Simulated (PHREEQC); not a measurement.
## City or well water

Model water analysis in mg/kgw, 25 °C, pH 5.5, pe 11.6: Na 102; K 99.3; Ca 68.2; Mg 7.75; Cl 103; S(6) as SO4 99; Alkalinity as HCO3 367; Ba 2.75; Br 0.185; Pb 50.9.

Valence states are taken as typed.

Model: ion-association model, phreeqc.dat, run in PHREEQC.

Precipitation was switched off in this run.

Problem. What ionic strength, charge-balance error, specific conductance does the model give?

Solution. ionic strength 0.0134 mol/kgw; charge-balance error 2.6 %; specific conductance 1120 µS/cm.

Problem. In which forms is Ca present?

Solution. Ca+2 90 %, CaSO4 5.6 %, CaHCO3+ 4.2 % of the Ca.

Saturation is exceeded, for instance for Cerussite, Barite; the values hold only as long as no solid forms.
